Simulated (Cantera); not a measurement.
**Reactions in the system C-Cl-Fe**

Source: NASA polynomial tables (part measured, part estimated), evaluated in Cantera. Values are per mole of reaction as written; species without (g) are pure solids or liquids, kept so even where they would boil at 1 bar.

4 FeCl₃ + C → CCl₄(g) + 4 FeCl₂

```csv
T (K),ΔH° (kJ),ΔS° (J/K),ΔG° (kJ),log10 K,condensed phases
575,122.3,181.2,18.1,-1.65,"FeCl₃(s), C(graphite), FeCl₂(s)"
600,-53.0,-122.5,20.5,-1.79,"FeCl₃(l), C(graphite), FeCl₂(s)"
625,-56.0,-127.4,23.6,-1.98,"FeCl₃(l), C(graphite), FeCl₂(s)"
650,-58.9,-132.0,26.9,-2.16,"FeCl₃(l), C(graphite), FeCl₂(s)"
675,-61.8,-136.4,30.2,-2.34,"FeCl₃(l), C(graphite), FeCl₂(s)"
700,-64.7,-140.6,33.7,-2.52,"FeCl₃(l), C(graphite), FeCl₂(s)"
725,-67.5,-144.6,37.3,-2.69,"FeCl₃(l), C(graphite), FeCl₂(s)"
750,-70.4,-148.4,40.9,-2.85,"FeCl₃(l), C(graphite), FeCl₂(s)"
775,-73.2,-152.1,44.7,-3.01,"FeCl₃(l), C(graphite), FeCl₂(s)"
```
